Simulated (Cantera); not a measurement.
Mixture: C2H4 : O2 : N2 = 1 : 2.31 : 8.68 (molar parts), at 7.30 atm, adiabatic and at constant pressure. Ignition delay is the time to a rise of 400 K.

Computed with Cantera and GRI-Mech 3.0 (53 species, 325 reactions). GRI-Mech 3.0 was tuned for natural gas; its chemistry of ethylene as a main component is partial and can be far from experiment.

Question: What does this change do: pressure from 7.30 atm to 3.85 atm?

Answer: 
```csv
quantity,before,after
delay at 1175 K,1.69 ms,1.40 ms
delay at 1250 K,0.258 ms,0.214 ms
delay at 1325 K,52.4 µs,47.4 µs
delay at 1400 K,15.5 µs,19.2 µs
delay at 1475 K,7.43 µs,11.0 µs
delay at 1550 K,4.57 µs,7.40 µs
delay at 1625 K,3.18 µs,5.40 µs
apparent activation energy between 1475 and 1625 K,110 kJ/mol,95 kJ/mol
```

Question: What does this change do: constant volume in place of constant pressure?

Answer: 
```tsv
quantity	before	after
delay at 1175 K	1.69 ms	1.68 ms
delay at 1250 K	0.258 ms	0.256 ms
delay at 1325 K	52.4 µs	51.6 µs
delay at 1400 K	15.5 µs	15.0 µs
delay at 1475 K	7.43 µs	7.07 µs
delay at 1550 K	4.57 µs	4.30 µs
delay at 1625 K	3.18 µs	2.97 µs
apparent activation energy between 1475 and 1625 K	110 kJ/mol	120 kJ/mol
```
